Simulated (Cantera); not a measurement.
Source: NASA polynomial tables (part measured, part estimated), evaluated in Cantera. Values are per mole of reaction as written; species without (g) are pure solids or liquids, kept so even where they would boil at 1 bar.

Question: Between 1073 and 1423 K, where is each reaction favourable under standard conditions?
- Cl2(g) + Al2O3 = O3(g) + 2 AlCl(g)
- 6 Cl(g) + Al2O3 = O3(g) + Al2Cl6(g)

Answer: 
- Cl2(g) + Al2O3 = O3(g) + 2 AlCl(g): ΔG° is 1274 kJ at 1073 K and 1139 kJ at 1423 K; it stays positive (K < 1). ΔH° is 1683 kJ and ΔS° 383 J/K at 1423 K.
- 6 Cl(g) + Al2O3 = O3(g) + Al2Cl6(g): ΔG° is 158 kJ at 1073 K and 283 kJ at 1423 K; it stays positive (K < 1). ΔH° is -231 kJ and ΔS° -361 J/K at 1423 K.
